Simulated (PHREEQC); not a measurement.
Predominance of Fe at 10 °C: total Fe 1e-05 mol/kgw, in an inert sodium salt; pH is set by adding NaOH or an inert acid, and the ionic strength runs from 0.10 to 0.12 mol/kgw over the map. No CO2 enters from the air. The second axis is log10 of total F in mol/kgw; Fe is present as Fe(3), under 0.21 atm of O2. The run lets Goethite precipitate or redissolve, and no other solid.  Each point names the form that holds most of the Fe.

All values are PHREEQC results (ion-association model, wateq4f.dat), not measurements.

```
log total F | pH from 2 to 12 in steps of 0.62
  -2.6 | b  b  d  a  a  a  a  a  a  a  a  a  a  a  a  a  a
  -3.1 | c  b  a  a  a  a  a  a  a  a  a  a  a  a  a  a  a
  -3.6 | c  a  a  a  a  a  a  a  a  a  a  a  a  a  a  a  a
  -4.1 | c  a  a  a  a  a  a  a  a  a  a  a  a  a  a  a  a
  -4.6 | a  a  a  a  a  a  a  a  a  a  a  a  a  a  a  a  a
  -5.1 | a  a  a  a  a  a  a  a  a  a  a  a  a  a  a  a  a
  -5.6 | a  a  a  a  a  a  a  a  a  a  a  a  a  a  a  a  a
  -6.1 | a  a  a  a  a  a  a  a  a  a  a  a  a  a  a  a  a
  -6.6 | a  a  a  a  a  a  a  a  a  a  a  a  a  a  a  a  a
  -7.1 | a  a  a  a  a  a  a  a  a  a  a  a  a  a  a  a  a
  -7.6 | a  a  a  a  a  a  a  a  a  a  a  a  a  a  a  a  a
  -8.1 | a  a  a  a  a  a  a  a  a  a  a  a  a  a  a  a  a
  -8.6 | a  a  a  a  a  a  a  a  a  a  a  a  a  a  a  a  a
```

Key: a = Goethite (solid), b = FeF2+, c = FeF+2, d = FeF3 (aq).

Phases and species missing from the database can't appear, and slow reactions may keep a real system off this map. At this temperature some constants are extrapolated from 25 °C, and those without enthalpy data are left unchanged. Fluoro complexes past AlF4- and FeF3 are missing from the database.
